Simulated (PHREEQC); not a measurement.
PHREEQC input (ion-association model, phreeqc.dat):

```
SOLUTION 1
  temp 20
  units mmol/kgw
  pH 7 charge
  Li 6.9
  C(4) 0.745
  K 1.46
END
```

Output (species under 1e-08 mol/kgw left out):

```
Initial solution 1.

-----------------------------Solution composition------------------------------

	Elements           Molality       Moles

	C(4)              7.450e-04   7.450e-04
	K                 1.460e-03   1.460e-03
	Li                6.900e-03   6.900e-03

----------------------------Description of solution----------------------------

                                       pH  =  11.959      Charge balance
                                       pe  =   4.000
    Specific Conductance (µS/cm,  20°C)  = 1524
                        Density (g/cm³)  =   0.99850
                               Volume (L)  =   1.00177
                        Activity of water  =   1.000
                 Ionic strength (mol/kgw)  =   9.091e-03
                       Mass of water (kg)  =   1.000e+00
                 Total alkalinity (eq/kg)  =   8.360e-03
                       Total CO2 (mol/kg)  =   7.450e-04
                       Temperature (°C)  =  20.00
                  Electrical balance (eq)  =   3.296e-16
 Percent error, 100*(Cat-|An|)/(Cat+|An|)  =   0.00
                               Iterations  =  10
                                  Total H  = 1.110193e+02
                                  Total O  = 5.551534e+01

----------------------------Distribution of species----------------------------

                                               Log       Log       Log    mole V
   Species          Molality    Activity  Molality  Activity     Gamma  cm³/mol

   OH-             6.884e-03   6.229e-03    -2.162    -2.206    -0.043     -4.26
   H2O             5.551e+01   9.997e-01     1.744    -0.000     0.000     18.05
C(4)          7.450e-04
   CO3-2           7.307e-04   4.997e-04    -3.136    -3.301    -0.165     -5.50
   HCO3-           1.434e-05   1.304e-05    -4.844    -4.885    -0.041     24.36
K             1.460e-03
   K+              1.460e-03   1.321e-03    -2.836    -2.879    -0.043      8.89
Li            6.900e-03
   Li+             6.900e-03   6.284e-03    -2.161    -2.202    -0.041     -1.21

------------------------------Saturation indices-------------------------------

  Phase               SI** log IAP   log K(293 K,   1 atm)

  CO2(g)           -9.05    -10.46   -1.41  CO2
  H2(g)           -31.96    -35.05   -3.09  H2
  H2O(g)           -1.63     -0.00    1.63  H2O
  O2(g)           -21.07    -23.93   -2.85  O2

**For a gas, SI = log10(fugacity). Fugacity = pressure * phi / 1 atm.
  For ideal gases, phi = 1.
```

This is a speciation only: nothing precipitates in the calculation. Rows of some solids may be left out of the saturation table. The pe isn't typed and stays at its default of 4, so the indices of metals, sulfur and redox gases mean little.
